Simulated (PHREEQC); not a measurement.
0.89 mol of Quartz (SiO2) reacts with 1 kg of water at 25 °C by the database's rate law, with 9.5 m² per mol, salt factor 1. Oxygen alone is held at its pressure in air (log pO2 = -0.68). CO2 from the air is kept out. Nothing may precipitate in this run.

Computed with PHREEQC (ion-association model, phreeqc.dat).

```json
[
 {"time (s)": "1250000", "pH": "7.00", "dissolved Si (mol/kgw)": "2.14e-7", "SI of Quartz": "-2.69"},
 {"time (s)": "2500000", "pH": "7.00", "dissolved Si (mol/kgw)": "4.28e-7", "SI of Quartz": "-2.39"},
 {"time (s)": "3750000", "pH": "7.00", "dissolved Si (mol/kgw)": "6.42e-7", "SI of Quartz": "-2.21"},
 {"time (s)": "5000000", "pH": "6.99", "dissolved Si (mol/kgw)": "8.55e-7", "SI of Quartz": "-2.09"},
 {"time (s)": "6250000", "pH": "6.99", "dissolved Si (mol/kgw)": "1.07e-6", "SI of Quartz": "-1.99"},
 {"time (s)": "7500000", "pH": "6.99", "dissolved Si (mol/kgw)": "1.28e-6", "SI of Quartz": "-1.91"},
 {"time (s)": "8750000", "pH": "6.99", "dissolved Si (mol/kgw)": "1.49e-6", "SI of Quartz": "-1.85"},
 {"time (s)": "1.00e7", "pH": "6.99", "dissolved Si (mol/kgw)": "1.70e-6", "SI of Quartz": "-1.79"},
 {"time (s)": "1.12e7", "pH": "6.99", "dissolved Si (mol/kgw)": "1.91e-6", "SI of Quartz": "-1.74"},
 {"time (s)": "1.25e7", "pH": "6.99", "dissolved Si (mol/kgw)": "2.12e-6", "SI of Quartz": "-1.69"},
 {"time (s)": "1.38e7", "pH": "6.99", "dissolved Si (mol/kgw)": "2.33e-6", "SI of Quartz": "-1.65"},
 {"time (s)": "1.50e7", "pH": "6.99", "dissolved Si (mol/kgw)": "2.54e-6", "SI of Quartz": "-1.61"},
 {"time (s)": "1.62e7", "pH": "6.99", "dissolved Si (mol/kgw)": "2.75e-6", "SI of Quartz": "-1.58"},
 {"time (s)": "1.75e7", "pH": "6.99", "dissolved Si (mol/kgw)": "2.96e-6", "SI of Quartz": "-1.55"},
 {"time (s)": "1.88e7", "pH": "6.99", "dissolved Si (mol/kgw)": "3.17e-6", "SI of Quartz": "-1.52"},
 {"time (s)": "2.00e7", "pH": "6.99", "dissolved Si (mol/kgw)": "3.38e-6", "SI of Quartz": "-1.49"}
]
```
